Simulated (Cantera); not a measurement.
A Cantera script and what it prints.

```python
import numpy as np
import cantera as ct

gas_names = """
    C CCL CCL2 CCL3 CCL4 CH CHCL CHCL3 CH2 CH2CL2 CH3 CH3CL CH4 C2 C2CL2 C2CL4 C2CL6 C2H C2HCL
    C2H2,acetylene C2H2,vinylidene C2H3,vinyl C2H4 C2H5 C2H6 C3 C3H3,propargyl C3H4,allene C3H4,propyne
    C3H4,cyclo- C3H5,allyl C3H6,propylene C3H6,cyclo- C3H7,n-propyl C3H7,i-propyl C3H8 C4 C4H2
    C4H4,1,3-cyclo- C4H6,butadiene C4H6,2-butyne C4H6,cyclo- C4H8,1-butene C4H8,cis2-buten
    C4H8,tr2-butene C4H8,isobutene C4H8,cyclo- C4H9,n-butyl C4H9,i-butyl C4H9,s-butyl C4H9,t-butyl
    C4H10,isobutane C4H10,n-butane C5 C5H6,1,3cyclo- C5H8,cyclo- C5H10,1-pentene C5H10,cyclo-
    C5H11,pentyl C5H11,t-pentyl C5H12,n-pentane C5H12,i-pentane CH3C(CH3)2CH3 C6H2 C6H5,phenyl C6H6
    C6H10,cyclo- C6H12,1-hexene C6H12,cyclo- C6H13,n-hexyl C7H7,benzyl C7H8 C7H14,1-heptene
    C7H15,n-heptyl C7H16,n-heptane C8H8,styrene C8H10,ethylbenz C8H16,1-octene C8H17,n-octyl
    C8H18,isooctane C8H18,n-octane C9H19,n-nonyl C10H8,naphthale C10H21,n-decyl C12H9,o-bipheny
    C12H10,bipheny CL CL2 H HCL H2 Si SiC SiC2 SiC4H12 SiCL SiCL2 SiCL3 SiCL4 SiH SiHCL3 SiH2 SiH2CL2
    SiH3 SiH3CL SiH4 Si2 Si2C Si3
""".split()
cond_names = """
    C(gr) C6H6(L) C7H8(L) C8H18(L),n-octa Si(cr) Si(L) SiC(b)
""".split()


def load(file, names, dense=False):
    # The tables refer to 1 bar. Condensed volumes are neglected.
    table = {s.name: s for s in ct.Species.list_from_file(file)}
    out = []
    for n in names:
        d = dict(table[n].input_data)
        d["thermo"] = dict(d["thermo"], **{"reference-pressure": 1e5})
        if dense:
            d["equation-of-state"] = {"model": "constant-volume", "density": "1e6 g/cm^3"}
        out.append(ct.Species.from_dict(d))
    return out


gas = ct.Solution(thermo="ideal-gas", species=load("nasa_gas.yaml", gas_names))
cond = {s.name: ct.Solution(thermo="fixed-stoichiometry", species=[s], name=s.name)
        for s in load("nasa_condensed.yaml", cond_names, dense=True)}
atoms = {
    'SiHCl3': {'Si': 1, 'H': 1, 'CL': 3},
    'C2H2': {'C': 2, 'H': 2},
    'H2': {'H': 2},
    'CH4': {'C': 1, 'H': 4},
}
top_T = {'C(gr)': 4500, 'SiC(b)': 3050}  # K; cautious upper limits of use, not melting points


def equilibrate(T, P, feed):
    n = {}
    for name, mol in feed.items():
        for a, k in atoms[name].items():
            n[a] = n.get(a, 0.0) + k * mol
    gas.TPX = T, P, n
    mass = sum(n.values()) * gas.mean_molecular_weight
    gas.equilibrate("TP")
    valid = [c for c in cond.values() if c.min_temp <= T <= top_T.get(c.name, c.max_temp)]
    mix = ct.Mixture([(gas, mass / gas.mean_molecular_weight)] + [(c, 0.0) for c in valid])
    mix.T, mix.P = T, P
    mix.equilibrate("TP", solver="vcs", rtol=1e-11, max_steps=5000)
    return mix


results = []
feed = {'SiHCl3': 1, 'C2H2': 0.033, 'H2': 2.7, 'CH4': 2.6}  # mol
P = 110  # Pa
for T in [1423, 1523, 1623, 1723, 1823, 1923, 2023, 2123, 2223, 2323]:
    mix = equilibrate(T, P, feed)
    results.append((T, P, feed, dict(zip(mix.species_names, mix.species_moles))))

top = {s: max(r[3][s] / sum(r[3][g] for g in gas_names) for r in results) for s in gas_names}
cols = sorted((s for s in top if top[s] > 1e-05), key=lambda s: -top[s])[:9]
seen = [c for c in cond_names if any(r[3].get(c, 0) > 1e-12 for r in results)]
print("log10 of partial pressures in bar; condensed amounts in mol")
print(f"{'T/K':>10s}" + "".join(f"{s[:9]:>10s}" for s in cols + seen))
for T, P, feed, n in results:
    ng = sum(n[g] for g in gas_names)
    print(f"{T:10.4g}" + "".join(f"{np.log10(max(n[s] / ng * P / 1e5, 1e-99)):10.3f}" for s in cols)
          + "".join(f"{n.get(c, 0):10.4g}" for c in seen))
```

Output:

```
log10 of partial pressures in bar; condensed amounts in mol
       T/K        H2       HCL         H        Si        CL     SiCL2      SiC2      SiCL      Si2C     C(gr)    SiC(b)
      1423    -3.113    -3.485    -6.734   -11.091    -7.193    -5.653   -14.151    -9.856   -14.187     1.687    0.9787
      1523    -3.113    -3.489    -6.193    -9.843    -6.664    -5.449   -12.517    -8.996   -12.583     1.699     0.967
      1623    -3.113    -3.494    -5.717    -8.750    -6.202    -5.277   -11.087    -8.246   -11.181     1.714    0.9514
      1723    -3.113    -3.502    -5.296    -7.785    -5.796    -5.131    -9.826    -7.587    -9.946     1.733     0.932
      1823    -3.115    -3.514    -4.921    -6.928    -5.437    -5.009    -8.706    -7.005    -8.849     1.755    0.9085
      1923    -3.120    -3.531    -4.586    -6.160    -5.121    -4.912    -7.706    -6.491    -7.870     1.782    0.8773
      2023    -3.132    -3.558    -4.288    -5.469    -4.842    -4.840    -6.806    -6.036    -6.990     1.829    0.8204
      2123    -3.158    -3.602    -4.024    -4.845    -4.603    -4.801    -5.994    -5.637    -6.195     1.957    0.6605
      2223    -3.215    -3.682    -3.801    -4.277    -4.407    -4.813    -5.256    -5.299    -5.474      2.39   0.08438
      2323    -3.285    -3.738    -3.606    -4.200    -4.202    -5.212    -5.025    -5.404    -5.700     2.367         0
```

Method: chemical equilibrium by Gibbs-energy minimisation in Cantera with the NASA 1993 tables (ideal gas, pure condensed phases). The tables' values for SiCl, SiCl3 are old estimates; treat these amounts as uncertain. Gases not in the tables: Si2H6 and higher silanes.
